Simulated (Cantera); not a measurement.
A closed system holds: 1 mol Si, 0.38 mol CO2, 35 mol H2, a varied amount of H2O, equilibrated at 0.190 bar.

These are equilibrium values from Cantera (NASA tables, ideal gas, pure condensed phases), not measurements of a reactor. Candidate condensed phases: C, C6H6, C7H8, C8H18, H2O, Si, SiC, SiO2; 123 gas species. Mutual solubility and eutectic melting of coexisting phases are not modelled. The tables hold silica as quartz up to 1696 K and as liquid above; real silica turns to tridymite and cristobalite and melts near 1996 K. Gases not in the tables: Si(OH)4. Rates play no part.

Problem. What condenses at these points (T in °C, n(H2O) in mol): (1500, 0.95); (1600, 0.6); (1950, 3); (1900, 3); (1750, 0.48); (1850, 0.48); (1600, 1.5); (1450, 0.48)?

Solution. 
```json
[
 {"T (°C)": "1500", "n(H2O) in mol": "0.95", "condensed phases": "SiO2", "Si condensed (%)": "31.7"},
 {"T (°C)": "1600", "n(H2O) in mol": "0.6", "condensed phases": "SiC", "Si condensed (%)": "0.9"},
 {"T (°C)": "1950", "n(H2O) in mol": "3", "condensed phases": "gas only", "Si condensed (%)": "0.0"},
 {"T (°C)": "1900", "n(H2O) in mol": "3", "condensed phases": "gas only", "Si condensed (%)": "0.0"},
 {"T (°C)": "1750", "n(H2O) in mol": "0.48", "condensed phases": "Si + SiC", "Si condensed (%)": "7.1"},
 {"T (°C)": "1850", "n(H2O) in mol": "0.48", "condensed phases": "Si", "Si condensed (%)": "8.7"},
 {"T (°C)": "1600", "n(H2O) in mol": "1.5", "condensed phases": "SiO2", "Si condensed (%)": "68.5"},
 {"T (°C)": "1450", "n(H2O) in mol": "0.48", "condensed phases": "SiC", "Si condensed (%)": "7.0"}
]
```
